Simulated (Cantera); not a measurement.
An isothermal, constant-pressure homogeneous reactor starts with C2H6 : O2 : N2 = 0.003 : 0.018 : 1 (molar parts), at 1148 K and 750 Torr. Integrator tolerance rtol = 1e-08.

Computed with Cantera and GRI-Mech 3.0 (53 species, 325 reactions).

Q: What does this change do: O2 0.018 to 0.0036 parts?

A: 
| quantity | before | after |
|---|---|---|
| x(C2H6) at 10.0 s | <1e-12 (gas-phase equilibrium <1e-12) | 5.06e-7 (gas-phase equilibrium <1e-12) |
| x(O2) at 10.0 s | 0.00733 (gas-phase equilibrium 0.00732) | 1.01e-5 (gas-phase equilibrium <1e-12) |
| x(NO2) at 10.0 s | 4.60e-10 (gas-phase equilibrium 1.10e-7) | <1e-12 (gas-phase equilibrium <1e-12) |
| x(C2H4) at 10.0 s | <1e-12 (gas-phase equilibrium <1e-12) | 8.30e-5 (gas-phase equilibrium <1e-12) |
| x(NO) at 10.0 s | 1.09e-7 (gas-phase equilibrium 2.70e-5) | 5.33e-10 (gas-phase equilibrium <1e-12) |
| x(CH2O) at 10.0 s | <1e-12 (gas-phase equilibrium <1e-12) | 6.18e-8 (gas-phase equilibrium 2.23e-11) |
| x(CO2) at 10.0 s | 0.00587 (gas-phase equilibrium 0.00587) | 0.000232 (gas-phase equilibrium 0.000430) |

Q: What does this change do: 0.019 parts CH4 added?

A: 
```
quantity                                             before                                     after
-----------------  ----------------------------------------  ----------------------------------------
x(C2H6) at 10.0 s     <1e-12 (gas-phase equilibrium <1e-12)    4.52e-6 (gas-phase equilibrium <1e-12)
x(O2) at 10.0 s     0.00733 (gas-phase equilibrium 0.00732)    4.06e-5 (gas-phase equilibrium <1e-12)
x(NO2) at 10.0 s   4.60e-10 (gas-phase equilibrium 1.10e-7)     <1e-12 (gas-phase equilibrium <1e-12)
x(C2H4) at 10.0 s     <1e-12 (gas-phase equilibrium <1e-12)   0.000368 (gas-phase equilibrium <1e-12)
x(NO) at 10.0 s     1.09e-7 (gas-phase equilibrium 2.70e-5)   1.04e-10 (gas-phase equilibrium <1e-12)
x(CH2O) at 10.0 s     <1e-12 (gas-phase equilibrium <1e-12)  3.10e-7 (gas-phase equilibrium 3.71e-10)
x(CO2) at 10.0 s    0.00587 (gas-phase equilibrium 0.00587)   0.00146 (gas-phase equilibrium 0.00324)
```
The temperature is held fixed by assumption; the heat of reaction is taken as removed at once.
